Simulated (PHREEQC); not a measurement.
PHREEQC input (ion-association model, phreeqc.dat):

```
SOLUTION 1
  temp 25
  units mol/kgw
  pH 7 charge
  Cl 0.0076
  Mg 0.0038
  C(4) 0.02
  Si 6e-06
END
```

Output (species under 1e-10 mol/kgw left out):

```
Initial solution 1.

-----------------------------Solution composition------------------------------

	Elements           Molality       Moles

	C(4)              2.000e-02   2.000e-02
	Cl                7.600e-03   7.600e-03
	Mg                3.800e-03   3.800e-03
	Si                6.000e-06   6.000e-06

----------------------------Description of solution----------------------------

                                       pH  =   4.018      Charge balance
                                       pe  =   4.000
    Specific Conductance (µS/cm,  25°C)  = 921
                        Density (g/cm³)  =   0.99754
                               Volume (L)  =   1.00371
                        Activity of water  =   0.999
                 Ionic strength (mol/kgw)  =   1.150e-02
                       Mass of water (kg)  =   1.000e+00
                 Total alkalinity (eq/kg)  =  -3.725e-13
                       Total CO2 (mol/kg)  =   2.000e-02
                       Temperature (°C)  =  25.00
                  Electrical balance (eq)  =   2.025e-13
 Percent error, 100*(Cat-|An|)/(Cat+|An|)  =   0.00
                               Iterations  =   9
                                  Total H  = 1.110127e+02
                                  Total O  = 5.554635e+01

----------------------------Distribution of species----------------------------

                                               Log       Log       Log    mole V
   Species          Molality    Activity  Molality  Activity     Gamma  cm³/mol

   H+              1.056e-04   9.599e-05    -3.976    -4.018    -0.042      0.00
   OH-             1.179e-10   1.054e-10    -9.929    -9.977    -0.049     -4.02
   H2O             5.551e+01   9.995e-01     1.744    -0.000     0.000     18.07
C(4)          2.000e-02
   CO2             1.988e-02   1.993e-02    -1.702    -1.700     0.001     34.43
   HCO3-           1.026e-04   9.230e-05    -3.989    -4.035    -0.046     24.78
   (CO2)2          7.273e-06   7.293e-06    -5.138    -5.137     0.001     68.87
   MgHCO3+         3.019e-06   2.703e-06    -5.520    -5.568    -0.048      5.54
   MgCO3           1.074e-10   1.077e-10    -9.969    -9.968     0.001    -17.09
Cl            7.600e-03
   Cl-             7.600e-03   6.800e-03    -2.119    -2.167    -0.048     18.15
Mg            3.800e-03
   Mg+2            3.797e-03   2.503e-03    -2.421    -2.602    -0.181    -21.59
   MgHCO3+         3.019e-06   2.703e-06    -5.520    -5.568    -0.048      5.54
   MgCO3           1.074e-10   1.077e-10    -9.969    -9.968     0.001    -17.09
   MgOH+           1.048e-10   9.462e-11    -9.980   -10.024    -0.045     (0)
Si            6.000e-06
   H4SiO4          6.000e-06   6.016e-06    -5.222    -5.221     0.001     52.08

------------------------------Saturation indices-------------------------------

  Phase               SI** log IAP   log K(298 K,   1 atm)

  Chalcedony       -1.67     -5.22   -3.55  SiO2
  Chrysotile      -26.34      5.86   32.20  Mg3Si2O5(OH)4
  CO2(g)           -0.23     -1.70   -1.47  CO2
  H2(g)           -16.08    -19.19   -3.10  H2
  H2O(g)           -1.50     -0.00    1.50  H2O
  O2(g)           -51.12    -54.01   -2.89  O2
  Quartz           -1.24     -5.22   -3.98  SiO2
  Sepiolite       -20.55     -4.79   15.76  Mg2Si3O7.5OH:3H2O
  Sepiolite(d)    -23.45     -4.79   18.66  Mg2Si3O7.5OH:3H2O
  SiO2(a)          -2.51     -5.22   -2.71  SiO2
  Talc            -25.98     -4.58   21.40  Mg3Si4O10(OH)2

**For a gas, SI = log10(fugacity). Fugacity = pressure * phi / 1 atm.
  For ideal gases, phi = 1.
```

Precipitation was switched off in this run. Species that the database lacks are ignored. Rows of some solids may be left out of the saturation table. The pe isn't typed and stays at its default of 4, so the indices of metals, sulfur and redox gases mean little.
